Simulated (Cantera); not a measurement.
Input (Python, Cantera) and output of one run.

```python
import numpy as np
import cantera as ct

gas_names = """
    H2 NH3
""".split()
cond_names = """
    VN(s) V2O5(s) V2O5(L) VO(s) VO(L)
""".split()


# ... load() reads the species with a 1 bar reference pressure and builds the phases ...
species = {s.name: s for s in load("nasa_gas.yaml", gas_names) + load("nasa_condensed.yaml", cond_names)}
# Each term lists the table entries of one substance; the one whose range holds T is used.
reactions = {
    '6 VN + 2 V2O5 + 9 H2(g) = 10 VO + 6 NH3(g)':
        [(-6, ['VN(s)']), (-2, ['V2O5(s)', 'V2O5(L)']), (-9, ['H2']), (10, ['VO(s)', 'VO(L)']), (6, ['NH3'])],
}


def pick(names, T):
    return next(species[n] for n in names if species[n].thermo.min_temp <= T <= species[n].thermo.max_temp)


results = []
for label, terms in reactions.items():
    print(label)
    print("     T/K   dH/kJ  dS/(J/K)   dG/kJ   log10 K")
    for T in [1048, 1248, 1448, 1648, 1848, 2048, 2248]:
        used = [(nu, pick(names, T)) for nu, names in terms]
        dH = sum(nu * s.thermo.h(T) for nu, s in used) / 1e6
        dS = sum(nu * s.thermo.s(T) for nu, s in used) / 1e3
        dG = dH - T * dS / 1e3
        logK = -dG * 1e6 / (ct.gas_constant * T * np.log(10))
        results.append((label, T, dH, dS, dG, logK, [s.name for _, s in used]))
        print(f"{T:8g} {dH:8.1f} {dS:8.1f} {dG:8.1f} {logK:8.2f}")
```

Output:

```
6 VN + 2 V2O5 + 9 H2(g) = 10 VO + 6 NH3(g)
     T/K   dH/kJ  dS/(J/K)   dG/kJ   log10 K
    1048   -368.8   -344.7     -7.6     0.38
    1248   -370.0   -345.8     61.6    -2.58
    1448   -364.5   -341.8    130.4    -4.70
    1648   -353.0   -334.4    198.0    -6.28
    1848   -335.9   -324.6    264.0    -7.46
    2048   -313.6   -313.2    327.8    -8.36
    2248    229.1    -50.0    341.6    -7.94
```

Standard-state values (1 bar) from the NASA 1993 polynomials, evaluated with Cantera. VN, VO: taken at fixed stoichiometry. Condensed species are held in their standard states even where they would react or evaporate.
